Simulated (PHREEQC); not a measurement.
Predominance of Ca at 40 °C: total Ca 3e-06 mol/kgw, in an inert sodium salt; pH is set by adding NaOH or an inert acid, and the ionic strength runs from 0.0010 to 0.94 mol/kgw over the map. No CO2 enters from the air. The second axis is log10 of total P in mol/kgw; Ca is present as Ca, under 0.21 atm of O2. Solids allowed: Portlandite, Hydroxyapatite. Others were left out.  Each point names the form that holds most of the Ca.

The numbers come from PHREEQC with the ion-association model, wateq4f.dat.

```
log total P | pH from 1 to 13 in steps of 1
  -1.2 | AAAAAADDBBBBB
 -1.62 | AAAAAADDBBBBB
 -2.03 | AAAAAAADBBBBB
 -2.45 | AAAAAAAABBBBB
 -2.87 | AAAAAAAABBBBC
 -3.28 | AAAAAAAAACBBC
  -3.7 | AAAAAAAAACCCC
 -4.12 | AAAAAAAAACCCC
 -4.53 | AAAAAAAAACCCC
 -4.95 | AAAAAAAAAACCC
 -5.37 | AAAAAAAAAACCC
 -5.78 | AAAAAAAAAAACA
  -6.2 | AAAAAAAAAAAAA
```

Key: A = Ca+2, B = CaPO4-, C = Hydroxyapatite (solid), D = CaHPO4 (aq).

Phases and species missing from the database can't appear, and slow reactions may keep a real system off this map. H3PO4, which wateq4f.dat lacks, is added to it with the constant of phreeqc.dat. Constants without temperature data keep their 25 °C values here.
